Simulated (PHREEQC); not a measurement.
Part of a PHREEQC output (ion-association model, wateq4f.dat) (species under 1e-09 mol/kgw left out):

```
Initial solution 1.

-----------------------------Solution composition------------------------------

	Elements           Molality       Moles

	B                 1.080e-02   1.080e-02
	Cu(2)             5.400e-03   5.400e-03
	F                 8.445e-02   8.445e-02
	Si                4.100e-05   4.100e-05

----------------------------Description of solution----------------------------

                                       pH  =   2.358      Charge balance
                                       pe  =   4.000
                        Activity of water  =   0.999
                 Ionic strength (mol/kgw)  =   2.068e-02
                       Mass of water (kg)  =   1.000e+00
                 Total alkalinity (eq/kg)  =  -7.365e-02
                       Temperature (°C)  =  45.00
                  Electrical balance (eq)  =  -1.336e-17
 Percent error, 100*(Cat-|An|)/(Cat+|An|)  =  -0.00
                               Iterations  =   9
                                  Total H  = 1.110540e+02
                                  Total O  = 5.550644e+01

----------------------------Distribution of species----------------------------

                                               Log       Log       Log    mole V
   Species          Molality    Activity  Molality  Activity     Gamma  cm³/mol

   H+              4.953e-03   4.381e-03    -2.305    -2.358    -0.053      0.00
   H2O             5.551e+01   9.990e-01     1.744    -0.000     0.000     18.19
B             1.080e-02
   BF4-            1.061e-02   9.069e-03    -1.974    -2.042    -0.068     (0)
   BF3OH-          1.749e-04   1.496e-04    -3.757    -3.825    -0.068     (0)
   BF2(OH)2-       1.473e-05   1.260e-05    -4.832    -4.900    -0.068     (0)
   H3BO3           4.666e-06   4.688e-06    -5.331    -5.329     0.002     (0)
   BF(OH)3-        9.239e-09   7.900e-09    -8.034    -8.102    -0.068     (0)
Cu(2)         5.400e-03
   Cu+2            5.141e-03   2.981e-03    -2.289    -2.526    -0.237     (0)
   CuF+            2.592e-04   2.241e-04    -3.586    -3.650    -0.063     (0)
   CuOH+           7.875e-09   6.797e-09    -8.104    -8.168    -0.064     (0)
F             8.445e-02
   HF              3.306e-02   3.322e-02    -1.481    -1.479     0.002     (0)
   BF4-            1.061e-02   9.069e-03    -1.974    -2.042    -0.068     (0)
   F-              4.042e-03   3.478e-03    -2.393    -2.459    -0.065     (0)
   H2F2            1.355e-03   1.361e-03    -2.868    -2.866     0.002     (0)
   HF2-            5.744e-04   4.943e-04    -3.241    -3.306    -0.065     (0)
   CuF+            2.592e-04   2.241e-04    -3.586    -3.650    -0.063     (0)
   BF3OH-          1.749e-04   1.496e-04    -3.757    -3.825    -0.068     (0)
   SiF6-2          4.100e-05   2.328e-05    -4.387    -4.633    -0.246     (0)
   BF2(OH)2-       1.473e-05   1.260e-05    -4.832    -4.900    -0.068     (0)
   BF(OH)3-        9.239e-09   7.900e-09    -8.034    -8.102    -0.068     (0)
Si            4.100e-05
   SiF6-2          4.100e-05   2.328e-05    -4.387    -4.633    -0.246     (0)

------------------------------Saturation indices-------------------------------

  Phase               SI** log IAP   log K(318 K,   1 atm)

  Chalcedony       -6.55     -9.88   -3.33  SiO2
  Cristobalite     -6.55     -9.88   -3.33  SiO2
  Cu(OH)2          -5.75      2.19    7.94  Cu(OH)2
  CuF2             -6.21     -7.44   -1.23  CuF2
  CuF2:2H2O        -2.73     -7.44   -4.72  CuF2:2H2O
  Dioptase        -13.78     -7.69    6.09  CuSiO3:H2O
  H2(g)           -12.72    -15.95   -3.23  H2
  H2O(g)           -1.03     -0.00    1.03  H2O
  O2(g)           -51.43    -54.44   -3.01  O2
  Quartz           -6.17     -9.88   -3.70  SiO2
  Silicagel        -7.07     -9.88   -2.81  SiO2
  SiO2(a)          -7.32     -9.88   -2.56  SiO2
  Tenorite         -4.73      2.19    6.92  CuO

**For a gas, SI = log10(fugacity). Fugacity = pressure * phi / 1 atm.
  For ideal gases, phi = 1.
```

Problem. What share of the F does its main species hold, and what mean charge does dissolved F carry?

Solution. BF4- holds 50 % of the F; over all its species the charge per F is -0.18.

No solid was allowed to form. Constants without temperature data keep their 25 °C values here. SiF6-2 is the database's only silicon fluoride. Real BF4- forms and hydrolyses slowly; the run takes it at equilibrium. Rows of some solids may be left out of the saturation table. The pe isn't typed and stays at its default of 4, so the indices of metals, sulfur and redox gases mean little. Solids whose constants lack an enthalpy keep their 25 °C log K in the table.
